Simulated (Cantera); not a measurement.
A freely propagating, adiabatic, planar premixed flame of C₂H₆ : O₂ : N₂ = 1 : 2.5 : 9.4 (molar parts), unburnt at 425 K and 0.530 bar; mixture-averaged transport, grid criteria slope 0.08 and curve 0.16, no radiation.

Model: GRI-Mech 3.0 (53 species, 325 reactions), integrated in Cantera. Burning velocities carry a grid error of a few per cent, more on coarse grids.

Problem. How do the results move with these cheaper or finer settings: unity-Lewis-number transport; multicomponent transport; multicomponent+Soret transport; grid criteria slope 0.5, curve 1; grid criteria slope 0.25, curve 0.5; grid criteria slope 0.03, curve 0.06?

Solution. 
```
setting                               laminar burning velocity  thermal thickness  peak x(CH₂CO)  peak x(C₂H)  grid points
------------------------------------  ------------------------  -----------------  -------------  -----------  -----------
as above                                             58.8 cm/s           0.727 mm        0.00115      5.05e-6          147
unity-Lewis-number transport                         39.5 cm/s           0.952 mm       0.000697      4.01e-6          147
multicomponent transport                             58.6 cm/s           0.738 mm        0.00115      5.02e-6          147
multicomponent+Soret transport                       58.6 cm/s           0.728 mm        0.00117      5.05e-6          148
grid criteria slope 0.5, curve 1                     59.8 cm/s           0.840 mm        0.00119      4.80e-6           34
grid criteria slope 0.25, curve 0.5                  61.3 cm/s           0.749 mm        0.00115      5.09e-6           63
grid criteria slope 0.03, curve 0.06                 58.8 cm/s           0.715 mm        0.00115      5.08e-6          371
```
The base run took around 8 core-seconds (rough).
Unity Lewis numbers drop preferential diffusion, which matters most where H2 and H carry the flame; Soret adds thermal diffusion.
